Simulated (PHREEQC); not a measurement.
PHREEQC input (ion-association model, wateq4f.dat):

```
SOLUTION 1
  temp 75
  units mmol/kgw
  pH 7 charge
  S(6) 53
  Zn 19
  Na 68
  Cl 0.1
  Ni 0.05
END
```

Output (species under 1e-12 mol/kgw left out):

```
Initial solution 1.

-----------------------------Solution composition------------------------------

	Elements           Molality       Moles

	Cl                1.000e-04   1.000e-04
	Na                6.800e-02   6.800e-02
	Ni                5.000e-05   5.000e-05
	S(6)              5.300e-02   5.300e-02
	Zn                1.900e-02   1.900e-02

----------------------------Description of solution----------------------------

                                       pH  =   5.402      Charge balance
                                       pe  =   4.000
                        Activity of water  =   0.998
                 Ionic strength (mol/kgw)  =   1.239e-01
                       Mass of water (kg)  =   1.000e+00
                 Total alkalinity (eq/kg)  =   1.495e-16
                       Temperature (°C)  =  75.00
                  Electrical balance (eq)  =   4.415e-14
 Percent error, 100*(Cat-|An|)/(Cat+|An|)  =   0.00
                               Iterations  =   8
                                  Total H  = 1.110125e+02
                                  Total O  = 5.571824e+01

----------------------------Distribution of species----------------------------

                                               Log       Log       Log    mole V
   Species          Molality    Activity  Molality  Activity     Gamma  cm³/mol

   H+              4.942e-06   3.961e-06    -5.306    -5.402    -0.096      0.00
   OH-             6.792e-08   4.916e-08    -7.168    -7.308    -0.140     (0)
   H2O             5.551e+01   9.979e-01     1.744    -0.001     0.000     18.48
Cl            1.000e-04
   Cl-             9.553e-05   6.944e-05    -4.020    -4.158    -0.139     (0)
   ZnCl+           4.470e-06   3.278e-06    -5.350    -5.484    -0.135     (0)
   NiCl+           1.874e-09   1.402e-09    -8.727    -8.853    -0.126     (0)
   ZnOHCl          1.494e-09   1.537e-09    -8.826    -8.813     0.012     (0)
   ZnCl2           2.751e-10   2.831e-10    -9.560    -9.548     0.012     (0)
Na            6.800e-02
   Na+             6.344e-02   4.753e-02    -1.198    -1.323    -0.125     (0)
   NaSO4-          4.557e-03   3.448e-03    -2.341    -2.462    -0.121     (0)
Ni            5.000e-05
   Ni+2            2.566e-05   8.040e-06    -4.591    -5.095    -0.504     (0)
   NiSO4           2.430e-05   2.500e-05    -4.614    -4.602     0.012     (0)
   Ni(SO4)2-2      3.271e-08   1.025e-08    -7.485    -7.989    -0.504     (0)
   NiOH+           7.585e-09   5.675e-09    -8.120    -8.246    -0.126     (0)
   NiCl+           1.874e-09   1.402e-09    -8.727    -8.853    -0.126     (0)
S(6)          5.300e-02
   SO4-2           3.519e-02   1.103e-02    -1.454    -1.957    -0.504     (0)
   ZnSO4           9.277e-03   9.545e-03    -2.033    -2.020     0.012     (0)
   NaSO4-          4.557e-03   3.448e-03    -2.341    -2.462    -0.121     (0)
   Zn(SO4)2-2      1.965e-03   6.157e-04    -2.707    -3.211    -0.504     (0)
   NiSO4           2.430e-05   2.500e-05    -4.614    -4.602     0.012     (0)
   HSO4-           2.036e-05   1.511e-05    -4.691    -4.821    -0.130     (0)
   Ni(SO4)2-2      3.271e-08   1.025e-08    -7.485    -7.989    -0.504     (0)
Zn            1.900e-02
   ZnSO4           9.277e-03   9.545e-03    -2.033    -2.020     0.012     (0)
   Zn+2            7.729e-03   2.654e-03    -2.112    -2.576    -0.464     (0)
   Zn(SO4)2-2      1.965e-03   6.157e-04    -2.707    -3.211    -0.504     (0)
   ZnOH+           2.522e-05   1.887e-05    -4.598    -4.724    -0.126     (0)
   ZnCl+           4.470e-06   3.278e-06    -5.350    -5.484    -0.135     (0)
   Zn(OH)2         2.061e-09   2.120e-09    -8.686    -8.674     0.012     (0)
   ZnOHCl          1.494e-09   1.537e-09    -8.826    -8.813     0.012     (0)
   ZnCl2           2.751e-10   2.831e-10    -9.560    -9.548     0.012     (0)

------------------------------Saturation indices-------------------------------

  Phase               SI** log IAP   log K(348 K,   1 atm)

  Bianchite        -2.76     -4.54   -1.78  ZnSO4:6H2O
  Bunsenite        -4.22      5.71    9.93  NiO
  Goslarite        -2.93     -4.54   -1.61  ZnSO4:7H2O
  H2(g)           -18.80    -22.14   -3.34  H2
  H2O(g)           -0.40     -0.00    0.40  H2O
  Halite           -7.16     -5.48    1.68  NaCl
  Mirabilite       -5.50     -4.61    0.88  Na2SO4:10H2O
  Morenosite       -5.01     -7.06   -2.05  NiSO4:7H2O
  Ni(OH)2          -8.30      5.71   14.01  Ni(OH)2
  Ni4(OH)6SO4     -21.93     10.07   32.00  Ni4(OH)6SO4
  O2(g)           -31.19    -34.28   -3.10  O2
  Retgersite       -5.13     -7.06   -1.92  NiSO4:6H2O
  Thenardite       -4.36     -4.60   -0.24  Na2SO4
  Zincite(c)       -0.61      8.23    8.84  ZnO
  Zincosite        -5.52     -4.53    0.99  ZnSO4
  Zn(OH)2-a        -4.22      8.23   12.45  Zn(OH)2
  Zn(OH)2-b        -3.52      8.23   11.75  Zn(OH)2
  Zn(OH)2-c        -3.97      8.23   12.20  Zn(OH)2
  Zn(OH)2-e        -3.27      8.23   11.50  Zn(OH)2
  Zn(OH)2-g        -3.48      8.23   11.71  Zn(OH)2
  Zn2(OH)2SO4      -3.81      3.69    7.50  Zn2(OH)2SO4
  Zn2(OH)3Cl       -8.31      6.89   15.20  Zn2(OH)3Cl
  Zn3O(SO4)2      -13.33     -0.84   12.49  ZnO:2ZnSO4
  Zn4(OH)6SO4      -8.25     20.15   28.40  Zn4(OH)6SO4
  Zn5(OH)8Cl2     -16.49     22.01   38.50  Zn5(OH)8Cl2
  ZnCl2           -16.08    -10.89    5.19  ZnCl2
  ZnMetal         -32.46    -10.58   21.89  Zn
  ZnO(a)           -3.08      8.23   11.31  ZnO
  ZnSO4:H2O        -2.84     -4.53   -1.69  ZnSO4:H2O

**For a gas, SI = log10(fugacity). Fugacity = pressure * phi / 1 atm.
  For ideal gases, phi = 1.
```

Precipitation was switched off in this run. Away from 25 °C the constants follow the database's enthalpies or fits; those with neither stay at their 25 °C values. Rows of some solids may be left out of the saturation table. The pe isn't typed and stays at its default of 4, so the indices of metals, sulfur and redox gases mean little. Solids whose constants lack an enthalpy keep their 25 °C log K in the table.
